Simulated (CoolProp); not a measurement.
Vapour pressure (MPa) of CF3OCH3 (HFE-143m): the reference equation beside estimates from Tc = 104.8 °C, pc = 3.645 MPa, ω = 0.289. Clausius-Clapeyron is anchored at -4.95 °C with a constant enthalpy of vaporisation of 20.16 kJ/mol.

Values from CoolProp's reference Helmholtz-energy equation of state, Akasaka 2012.

```
T (°C)  reference  Lee-Kesler  Clausius-Clapeyron  van der Waals  Soave-Redlich-Kwong
------  ---------  ----------  ------------------  -------------  -------------------
-12.55     0.1603      0.1605              0.1648         0.6765               0.1605
-4.95      0.2145      0.2154              0.2145         0.7834               0.2152
2.65       0.2817      0.2835                   …         0.9007               0.2833
10.25      0.3640      0.3668              0.3483          1.029               0.3669
17.85      0.4633      0.4672              0.4356          1.168               0.4681
25.45      0.5819      0.5869              0.5385          1.319               0.5891
33.05      0.7220      0.7280              0.6588          1.482               0.7321
40.65      0.8858      0.8926              0.7981          1.656               0.8997
48.25           …       1.083              0.9581              …                1.094
55.85       1.295           …                   …          2.043                1.318
```

**Question.** What belongs in the gaps?

**Answer.** 
- 2.65, Clausius-Clapeyron: 0.2752
- 48.25, reference: 1.076
- 48.25, van der Waals: 1.843
- 55.85, Lee-Kesler: 1.303
- 55.85, Clausius-Clapeyron: 1.141

Absolute difference from the reference over all 10 rows, mean and median: Lee-Kesler 0.7 and 0.7 %, Clausius-Clapeyron 6.4 and 6.7 %, van der Waals 159.0 and 139.4 %, Soave-Redlich-Kwong 1.1 and 1.1 %.
